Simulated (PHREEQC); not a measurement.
Part of a PHREEQC output (ion-association model, wateq4f.dat) (species under 1e-09 mol/kgw left out):

```
Initial solution 1.

-----------------------------Solution composition------------------------------

	Elements           Molality       Moles

	F                 1.300e-01   1.300e-01
	N(5)              2.200e-03   2.200e-03
	Na                1.300e-01   1.300e-01

----------------------------Description of solution----------------------------

                                       pH  =   4.956      Charge balance
                                       pe  =   4.000
                        Activity of water  =   0.996
                 Ionic strength (mol/kgw)  =   1.251e-01
                       Mass of water (kg)  =   1.000e+00
                 Total alkalinity (eq/kg)  =  -2.200e-03
                       Temperature (°C)  =  25.00
                  Electrical balance (eq)  =  -9.685e-13
 Percent error, 100*(Cat-|An|)/(Cat+|An|)  =  -0.00
                               Iterations  =   5
                                  Total H  = 1.110146e+02
                                  Total O  = 5.551282e+01

----------------------------Distribution of species----------------------------

                                               Log       Log       Log    mole V
   Species          Molality    Activity  Molality  Activity     Gamma  cm³/mol

   H+              1.356e-05   1.107e-05    -4.868    -4.956    -0.088      0.00
   OH-             1.210e-09   9.006e-10    -8.917    -9.045    -0.128     (0)
   H2O             5.551e+01   9.956e-01     1.744    -0.002     0.000     18.07
F             1.300e-01
   F-              1.222e-01   9.096e-02    -0.913    -1.041    -0.128     (0)
   NaF             4.896e-03   5.039e-03    -2.310    -2.298     0.013     (0)
   HF              1.467e-03   1.510e-03    -2.834    -2.821     0.013     (0)
   HF2-            7.080e-04   5.269e-04    -3.150    -3.278    -0.128     (0)
   H2F2            5.772e-06   5.940e-06    -5.239    -5.226     0.013     (0)
N(5)          2.200e-03
   NO3-            2.200e-03   1.617e-03    -2.658    -2.791    -0.134     (0)
Na            1.300e-01
   Na+             1.251e-01   9.627e-02    -0.903    -1.017    -0.114     (0)
   NaF             4.896e-03   5.039e-03    -2.310    -2.298     0.013     (0)

------------------------------Saturation indices-------------------------------

  Phase               SI** log IAP   log K(298 K,   1 atm)

  H2(g)           -17.91    -21.06   -3.15  H2
  H2O(g)           -1.51     -0.00    1.51  H2O
  O2(g)           -47.37    -50.26   -2.89  O2

**For a gas, SI = log10(fugacity). Fugacity = pressure * phi / 1 atm.
  For ideal gases, phi = 1.
```

Question: What share of the F does its main species hold, and what mean charge does dissolved F carry?

Answer: F- holds 94 % of the F; over all its species the charge per F is -0.95.

This is a speciation only: nothing precipitates in the calculation. Rows of some solids may be left out of the saturation table. The pe isn't typed and stays at its default of 4, so the indices of metals, sulfur and redox gases mean little.
